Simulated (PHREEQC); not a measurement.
PHREEQC input (ion-association model, phreeqc.dat):

```
SOLUTION 1
  temp 25
  units mol/kgw
  pH 7 charge
  S(6) 0.18
  Cu(2) 0.18
  Cl 7.5e-05
  Na 7.5e-05
END
```

Output (species under 1e-10 mol/kgw left out):

```
Initial solution 1.

-----------------------------Solution composition------------------------------

	Elements           Molality       Moles

	Cl                7.500e-05   7.500e-05
	Cu(2)             1.800e-01   1.800e-01
	Na                7.500e-05   7.500e-05
	S(6)              1.800e-01   1.800e-01

----------------------------Description of solution----------------------------

                                       pH  =   4.442      Charge balance
                                       pe  =   4.000
    Specific Conductance (µS/cm,  25°C)  = 13031
                        Density (g/cm³)  =   1.02523
                               Volume (L)  =   1.00342
                        Activity of water  =   0.995
                 Ionic strength (mol/kgw)  =   3.467e-01
                       Mass of water (kg)  =   1.000e+00
                 Total alkalinity (eq/kg)  =  -2.580e-12
                       Temperature (°C)  =  25.00
                  Electrical balance (eq)  =  -9.973e-11
 Percent error, 100*(Cat-|An|)/(Cat+|An|)  =  -0.00
                               Iterations  =  50
                                  Total H  = 1.110127e+02
                                  Total O  = 5.622636e+01

----------------------------Distribution of species----------------------------

                                               Log       Log       Log    mole V
   Species          Molality    Activity  Molality  Activity     Gamma  cm³/mol

   H+              4.648e-05   3.611e-05    -4.333    -4.442    -0.110      0.00
   OH-             4.214e-10   2.790e-10    -9.375    -9.554    -0.179     -3.20
   H2O             5.551e+01   9.955e-01     1.744    -0.002     0.000     18.07
Cl            7.500e-05
   Cl-             7.045e-05   4.757e-05    -4.152    -4.323    -0.171     18.59
   CuCl+           4.550e-06   3.081e-06    -5.342    -5.511    -0.169      1.39
Cu(2)         1.800e-01
   CuSO4           9.328e-02   1.010e-01    -1.030    -0.996     0.035     13.09
   Cu+2            8.657e-02   2.407e-02    -1.063    -1.619    -0.556    -25.58
   Cu2(OH)2+2      6.736e-05   1.925e-05    -4.172    -4.715    -0.544     (0)
   CuOH+           9.796e-06   6.633e-06    -5.009    -5.178    -0.169     (0)
   CuCl+           4.550e-06   3.081e-06    -5.342    -5.511    -0.169      1.39
   Cu(OH)2         3.527e-07   3.820e-07    -6.453    -6.418     0.035     (0)
Na            7.500e-05
   Na+             6.788e-05   4.924e-05    -4.168    -4.308    -0.139     -0.77
   NaSO4-          7.117e-06   5.075e-06    -5.148    -5.295    -0.147     18.92
S(6)          1.800e-01
   CuSO4           9.328e-02   1.010e-01    -1.030    -0.996     0.035     13.09
   SO4-2           8.661e-02   2.056e-02    -1.062    -1.687    -0.625     16.62
   HSO4-           9.874e-05   7.220e-05    -4.006    -4.141    -0.136     40.77
   NaSO4-          7.117e-06   5.075e-06    -5.148    -5.295    -0.147     18.92

------------------------------Saturation indices-------------------------------

  Phase               SI** log IAP   log K(298 K,   1 atm)

  H2(g)           -16.93    -20.03   -3.10  H2
  H2O(g)           -1.50     -0.00    1.50  H2O
  Halite          -10.20     -8.63    1.57  NaCl
  O2(g)           -49.42    -52.31   -2.89  O2

**For a gas, SI = log10(fugacity). Fugacity = pressure * phi / 1 atm.
  For ideal gases, phi = 1.
```

Precipitation was switched off in this run. Rows of some solids may be left out of the saturation table. The pe isn't typed and stays at its default of 4, so the indices of metals, sulfur and redox gases mean little.
